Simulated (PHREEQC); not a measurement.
Part of a PHREEQC output (ion-association model, wateq4f.dat) (species under 1e-09 mol/kgw left out):

```
Initial solution 1.

-----------------------------Solution composition------------------------------

	Elements           Molality       Moles

	B                 3.400e-03   3.400e-03
	Cl                2.800e-02   2.800e-02
	Cu(2)             1.400e-02   1.400e-02
	N(5)              1.900e+00   1.900e+00

----------------------------Description of solution----------------------------

                                       pH  =  -0.141      Charge balance
                                       pe  =   4.000
                        Activity of water  =   0.935
                 Ionic strength (mol/kgw)  =   1.942e+00
                       Mass of water (kg)  =   1.000e+00
                 Total alkalinity (eq/kg)  =  -1.900e+00
                       Temperature (°C)  =  20.00
                  Electrical balance (eq)  =   3.904e-11
 Percent error, 100*(Cat-|An|)/(Cat+|An|)  =   0.00
                               Iterations  =  10
                                  Total H  = 1.129226e+02
                                  Total O  = 6.121642e+01

----------------------------Distribution of species----------------------------

                                               Log       Log       Log    mole V
   Species          Molality    Activity  Molality  Activity     Gamma  cm³/mol

   H+              1.900e+00   1.383e+00     0.279     0.141    -0.138      0.00
   H2O             5.551e+01   9.346e-01     1.744    -0.029     0.000     18.05
B             3.400e-03
   H3BO3           3.400e-03   5.317e-03    -2.469    -2.274     0.194     (0)
Cl            2.800e-02
   Cl-             2.785e-02   1.595e-02    -1.555    -1.797    -0.242     (0)
   CuCl+           1.451e-04   8.174e-05    -3.838    -4.088    -0.249     (0)
   CuCl2           4.238e-07   6.627e-07    -6.373    -6.179     0.194     (0)
Cu(2)         1.400e-02
   Cu+2            1.385e-02   2.442e-03    -1.858    -2.612    -0.754     (0)
   CuCl+           1.451e-04   8.174e-05    -3.838    -4.088    -0.249     (0)
   CuCl2           4.238e-07   6.627e-07    -6.373    -6.179     0.194     (0)
N(5)          1.900e+00
   NO3-            1.900e+00   9.580e-01     0.279    -0.019    -0.297     (0)

------------------------------Saturation indices-------------------------------

  Phase               SI** log IAP   log K(293 K,   1 atm)

  Atacamite       -15.11     -7.53    7.57  Cu2(OH)3Cl
  Cu(OH)2         -11.78     -2.95    8.83  Cu(OH)2
  Cu2(OH)3NO3     -15.21     -5.75    9.46  Cu2(OH)3NO3
  H2(g)            -7.72    -10.85   -3.13  H2
  H2O(g)           -1.67     -0.03    1.64  H2O
  Melanothallite  -10.09     -6.21    3.88  CuCl2
  O2(g)           -69.53    -72.39   -2.85  O2
  Tenorite        -10.73     -2.92    7.81  CuO

**For a gas, SI = log10(fugacity). Fugacity = pressure * phi / 1 atm.
  For ideal gases, phi = 1.
```

Q: What share of the Cu does its main species hold, and what mean charge does dissolved Cu carry?

A: Cu+2 holds 99 % of the Cu; over all its species the charge per Cu is 1.99.

Precipitation was switched off in this run. The ionic strength is past about 0.7 mol/kgw, beyond the range of this activity model, so the values are rough. Rows of some solids may be left out of the saturation table. The pe isn't typed and stays at its default of 4, so the indices of metals, sulfur and redox gases mean little.
